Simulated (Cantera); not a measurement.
Cantera run:

```python
import numpy as np
import cantera as ct

gas_names = """
    CL2 TiCL4 N CL N2 TiCL3
""".split()
cond_names = """
    TiN(s) TiN(L)
""".split()


# ... load() reads the species with a 1 bar reference pressure and builds the phases ...
species = {s.name: s for s in load("nasa_gas.yaml", gas_names) + load("nasa_condensed.yaml", cond_names)}
# Each term lists the table entries of one substance; the one whose range holds T is used.
reactions = {
    'TiN + 2 Cl2(g) = TiCl4(g) + N(g)':
        [(-1, ['TiN(s)', 'TiN(L)']), (-2, ['CL2']), (1, ['TiCL4']), (1, ['N'])],
    '2 TiN + 6 Cl(g) = N2(g) + 2 TiCl3(g)':
        [(-2, ['TiN(s)', 'TiN(L)']), (-6, ['CL']), (1, ['N2']), (2, ['TiCL3'])],
}


def pick(names, T):
    return next(species[n] for n in names if species[n].thermo.min_temp <= T <= species[n].thermo.max_temp)


results = []
for label, terms in reactions.items():
    print(label)
    print("     T/K   dH/kJ  dS/(J/K)   dG/kJ   log10 K")
    for T in [300, 1000, 1025, 1050, 1075, 1100, 1125, 1150, 1175]:
        used = [(nu, pick(names, T)) for nu, names in terms]
        dH = sum(nu * s.thermo.h(T) for nu, s in used) / 1e6
        dS = sum(nu * s.thermo.s(T) for nu, s in used) / 1e3
        dG = dH - T * dS / 1e3
        logK = -dG * 1e6 / (ct.gas_constant * T * np.log(10))
        results.append((label, T, dH, dS, dG, logK, [s.name for _, s in used]))
        print(f"{T:8g} {dH:8.1f} {dS:8.1f} {dG:8.1f} {logK:8.2f}")
```

It prints:

```
TiN + 2 Cl2(g) = TiCl4(g) + N(g)
     T/K   dH/kJ  dS/(J/K)   dG/kJ   log10 K
     300     47.2     31.9     37.6    -6.55
    1000     49.8     37.5     12.3    -0.64
    1025     49.8     37.5     11.4    -0.58
    1050     49.8     37.5     10.4    -0.52
    1075     49.8     37.5      9.5    -0.46
    1100     49.8     37.5      8.6    -0.41
    1125     49.8     37.5      7.6    -0.35
    1150     49.8     37.5      6.7    -0.30
    1175     49.8     37.5      5.8    -0.26
2 TiN + 6 Cl(g) = N2(g) + 2 TiCl3(g)
     T/K   dH/kJ  dS/(J/K)   dG/kJ   log10 K
     300  -1131.2   -226.5  -1063.3   185.13
    1000  -1156.3   -269.4   -886.9    46.32
    1025  -1157.1   -270.3   -880.1    44.85
    1050  -1158.0   -271.1   -873.3    43.45
    1075  -1158.9   -271.9   -866.6    42.11
    1100  -1159.7   -272.7   -859.7    40.83
    1125  -1160.6   -273.5   -852.9    39.60
    1150  -1161.5   -274.2   -846.1    38.43
    1175  -1162.3   -275.0   -839.2    37.31
```

Cantera with NASA thermochemical tables; ideal gases at 1 bar, condensed phases pure. TiN: taken at fixed stoichiometry. Condensed species are held in their standard states even where they would react or evaporate.
